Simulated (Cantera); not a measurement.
Cantera with NASA thermochemical tables; ideal gases at 1 bar, condensed phases pure. Values are per mole of reaction as written; species without (g) are pure solids or liquids, kept so even where they would boil at 1 bar.

### Question
Between 473 and 2073 K, where is each reaction favourable under standard conditions?
- 2 HBO2(g) = O3(g) + H2O(g) + 2 B

### Answer
- 2 HBO2(g) = O3(g) + H2O(g) + 2 B: ΔG° is 1040 kJ at 473 K and 1071 kJ at 2073 K; it stays positive (K < 1). ΔH° is 1050 kJ and ΔS° -10 J/K at 2073 K.
